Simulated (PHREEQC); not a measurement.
Polishing slurry liquid (model solution)

Dissolve 0.054 mol/kgw K2CO3, 0.00039 mol/kgw H4SiO4 and 0.057 mol/kgw KH2PO4 at 25 °C. Closed to the air; pH follows from the charge balance.

Equilibrium calculation in PHREEQC: ion-association model, phreeqc.dat.

Question: Give the saturation index SI = log(IAP/K) of SiO2(a) (SiO2), Chalcedony (SiO2), before anything precipitates. Which could form?

Answer: SiO2(a) -0.68; Chalcedony +0.16. Supersaturated: Chalcedony. (pH 8.04.)
